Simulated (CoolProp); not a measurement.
A single-stage vapour-compression cycle with the fluid: evaporating at 277.15 K (dew point), condensing at 324.15 K (bubble point), superheat 2 K, subcooling 5 K, compressor efficiency 0.9, no pressure losses. The same conditions are run with several fluids, on thermodynamics alone (safety and materials aside).

Computed with CoolProp (reference Helmholtz-energy equation of state of each fluid (R21: Platzer 1990; R134a: Tillner-Roth 1994; R1336mzz(E): Akasaka 2023; R1336mzz(Z): McLinden 2020; isopentane: Lemmon 2006; R404A: Lemmon 2003)). The equations of Platzer and Polt are older, rougher fits. Blends and air are pseudo-pure fits.

| fluid | cooling COP | pressure ratio | discharge temperature (K) | refrigerating effect (kJ/kg) | volumetric capacity (kJ/m³) |
|---|---|---|---|---|---|
| R21 | (withheld) | 4.88 | (withheld) | 199 | (withheld) |
| R134a | 4.24 | 4.00 | 333.5 | 137 | 2250 |
| R1336mzz(E) | 4.24 | 5.13 | 324.1 | 105 | 668 |
| R1336mzz(Z) | 4.44 | 6.18 | 324.1 | 128 | 277 |
| isopentane | 4.51 | 5.17 | 324.1 | 268 | 349 |
| R404A | 3.69 | 3.47 | 334.1 | 99.9 | (withheld) |

Complete the blanks.


- R21, cooling COP: 4.69
- R21, discharge temperature (K): 355.2
- R21, volumetric capacity (kJ/m³): 761
- R404A, volumetric capacity (kJ/m³): 3410

The compression ends wet for: R1336mzz(E); R1336mzz(Z); isopentane.
